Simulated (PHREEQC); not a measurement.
Part of a PHREEQC output (ion-association model, wateq4f.dat) (species under 1e-09 mol/kgw left out):

```
Initial solution 1.

-----------------------------Solution composition------------------------------

	Elements           Molality       Moles

	B                 4.400e-05   4.400e-05
	Cl                1.900e-03   1.900e-03
	F                 1.760e-04   1.760e-04
	N(5)              3.800e-01   3.800e-01
	Pb                9.500e-04   9.500e-04
	Zn                1.900e-01   1.900e-01

----------------------------Description of solution----------------------------

                                       pH  =   3.900      Charge balance
                                       pe  =   4.000
                        Activity of water  =   0.990
                 Ionic strength (mol/kgw)  =   5.714e-01
                       Mass of water (kg)  =   1.000e+00
                 Total alkalinity (eq/kg)  =  -1.760e-04
                       Temperature (°C)  =  25.00
                  Electrical balance (eq)  =  -2.136e-16
 Percent error, 100*(Cat-|An|)/(Cat+|An|)  =  -0.00
                               Iterations  =   6
                                  Total H  = 1.110127e+02
                                  Total O  = 5.664635e+01

----------------------------Distribution of species----------------------------

                                               Log       Log       Log    mole V
   Species          Molality    Activity  Molality  Activity     Gamma  cm³/mol

   H+              1.656e-04   1.258e-04    -3.781    -3.900    -0.119      0.00
   H2O             5.551e+01   9.903e-01     1.744    -0.004     0.000     18.07
B             4.400e-05
   H3BO3           4.400e-05   5.018e-05    -4.357    -4.299     0.057     (0)
   BF(OH)3-        2.295e-09   1.327e-09    -8.639    -8.877    -0.238     (0)
   BF2(OH)2-       2.076e-09   1.200e-09    -8.683    -8.921    -0.238     (0)
Cl            1.900e-03
   Cl-             1.688e-03   1.071e-03    -2.773    -2.970    -0.198     (0)
   ZnCl+           2.050e-04   1.313e-04    -3.688    -3.882    -0.193     (0)
   PbCl+           6.851e-06   5.054e-06    -5.164    -5.296    -0.132     (0)
   ZnCl2           1.291e-07   1.472e-07    -6.889    -6.832     0.057     (0)
   ZnOHCl          1.115e-08   1.272e-08    -7.953    -7.896     0.057     (0)
   PbCl2           7.519e-09   8.576e-09    -8.124    -8.067     0.057     (0)
F             1.760e-04
   F-              1.068e-04   6.643e-05    -3.971    -4.178    -0.206     (0)
   ZnF+            5.798e-05   4.277e-05    -4.237    -4.369    -0.132     (0)
   HF              1.099e-05   1.254e-05    -4.959    -4.902     0.057     (0)
   PbF+            1.899e-07   1.401e-07    -6.721    -6.854    -0.132     (0)
   HF2-            5.138e-09   3.196e-09    -8.289    -8.495    -0.206     (0)
   BF(OH)3-        2.295e-09   1.327e-09    -8.639    -8.877    -0.238     (0)
   BF2(OH)2-       2.076e-09   1.200e-09    -8.683    -8.921    -0.238     (0)
N(5)          3.800e-01
   NO3-            3.795e-01   2.281e-01    -0.421    -0.642    -0.221     (0)
   PbNO3+          5.425e-04   4.002e-04    -3.266    -3.398    -0.132     (0)
Pb            9.500e-04
   PbNO3+          5.425e-04   4.002e-04    -3.266    -3.398    -0.132     (0)
   Pb+2            4.005e-04   1.186e-04    -3.397    -3.926    -0.529     (0)
   PbCl+           6.851e-06   5.054e-06    -5.164    -5.296    -0.132     (0)
   PbF+            1.899e-07   1.401e-07    -6.721    -6.854    -0.132     (0)
   PbOH+           2.467e-08   1.820e-08    -7.608    -7.740    -0.132     (0)
   PbCl2           7.519e-09   8.576e-09    -8.124    -8.067     0.057     (0)
Zn            1.900e-01
   Zn+2            1.897e-01   4.558e-02    -0.722    -1.341    -0.619     (0)
   ZnCl+           2.050e-04   1.313e-04    -3.688    -3.882    -0.193     (0)
   ZnF+            5.798e-05   4.277e-05    -4.237    -4.369    -0.132     (0)
   ZnOH+           5.332e-07   3.933e-07    -6.273    -6.405    -0.132     (0)
   ZnCl2           1.291e-07   1.472e-07    -6.889    -6.832     0.057     (0)
   ZnOHCl          1.115e-08   1.272e-08    -7.953    -7.896     0.057     (0)

------------------------------Saturation indices-------------------------------

  Phase               SI** log IAP   log K(298 K,   1 atm)

  Cotunnite        -5.10     -9.87   -4.77  PbCl2
  H2(g)           -15.80    -18.95   -3.15  H2
  H2O(g)           -1.51     -0.00    1.51  H2O
  Litharge         -8.85      3.87   12.72  PbO
  Massicot         -9.04      3.87   12.91  PbO
  Matlockite       -1.64    -11.07   -9.43  PbClF
  Minium          -46.28     27.41   73.69  Pb3O4
  O2(g)           -51.60    -54.49   -2.89  O2
  Pb(BO2)2        -12.33     -4.72    7.61  Pb(BO2)2
  Pb(OH)2          -4.28      3.87    8.15  Pb(OH)2
  Pb2O(OH)2       -18.46      7.74   26.20  PbO:Pb(OH)2
  Pb2O3           -37.50     23.54   61.04  Pb2O3
  PbF2             -4.84    -12.28   -7.44  PbF2
  PbMetal         -16.20    -11.93    4.27  Pb
  PbO:0.3H2O       -9.11      3.87   12.98  PbO:0.33H2O
  Plattnerite     -29.63     19.67   49.30  PbO2
  Zincite(c)       -4.69      6.45   11.14  ZnO
  Zn(NO3)2:6H2O    -6.09     -2.65    3.44  Zn(NO3)2:6H2O
  Zn(OH)2-a        -6.00      6.45   12.45  Zn(OH)2
  Zn(OH)2-b        -5.30      6.45   11.75  Zn(OH)2
  Zn(OH)2-c        -5.75      6.45   12.20  Zn(OH)2
  Zn(OH)2-e        -5.05      6.45   11.50  Zn(OH)2
  Zn(OH)2-g        -5.26      6.45   11.71  Zn(OH)2
  Zn2(OH)3Cl       -9.16      6.04   15.20  Zn2(OH)3Cl
  Zn5(OH)8Cl2     -19.98     18.52   38.50  Zn5(OH)8Cl2
  ZnCl2           -14.31     -7.28    7.03  ZnCl2
  ZnF2             -8.18     -9.70   -1.52  ZnF2
  ZnMetal         -35.10     -9.34   25.76  Zn
  ZnO(a)           -4.86      6.45   11.31  ZnO

**For a gas, SI = log10(fugacity). Fugacity = pressure * phi / 1 atm.
  For ideal gases, phi = 1.
```

Question: What share of the F does its main species hold, and what mean charge does dissolved F carry?

Answer: F- holds 61 % of the F; over all its species the charge per F is -0.28.

Precipitation was switched off in this run. Real BF4- forms and hydrolyses slowly; the run takes it at equilibrium. Rows of some solids may be left out of the saturation table. The pe isn't typed and stays at its default of 4, so the indices of metals, sulfur and redox gases mean little.
